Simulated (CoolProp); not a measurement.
CF3OCH3 (HFE-143m) along the isobar 7200 kPa: Z from the reference equation and from simpler models built on Tc = 104.8 °C, pc = 3645 kPa, ω = 0.289; each cubic takes its own stable root.

Values from CoolProp's reference Helmholtz-energy equation of state, Akasaka 2012.

```tsv
T (°C)	phase	reference
-2.05	liquid	0.2662
7.85	liquid	0.2626
17.85	liquid	0.2597
27.75	liquid	0.2575
37.65	liquid	0.2561
47.55	liquid	0.2554
57.55	liquid	0.2557
67.45	liquid	0.2570
77.35	liquid	0.2596
87.25	liquid	0.2640
97.25	liquid	0.2707
107.15	supercritical	0.2807
117.05	supercritical	0.2960
126.95	supercritical	0.3202
136.95	supercritical	0.3597
146.85	supercritical	0.4147
```

Q: How far does each simpler model (van der Waals, Redlich-Kwong, Soave-Redlich-Kwong, Peng-Robinson) lie from the reference over these 16 states: mean and median of the absolute difference, and the worst?

A: 
- van der Waals: mean 56.3 %, median 63.1 %, worst +72.7 % at -2.05 °C and 7200 kPa
- Redlich-Kwong: mean 21.7 %, median 23.0 %, worst +24.8 % at 97.25 °C and 7200 kPa
- Soave-Redlich-Kwong: mean 21.2 %, median 20.7 %, worst +26.4 % at 126.95 °C and 7200 kPa
- Peng-Robinson: mean 8.8 %, median 7.4 %, worst +15.8 % at 126.95 °C and 7200 kPa
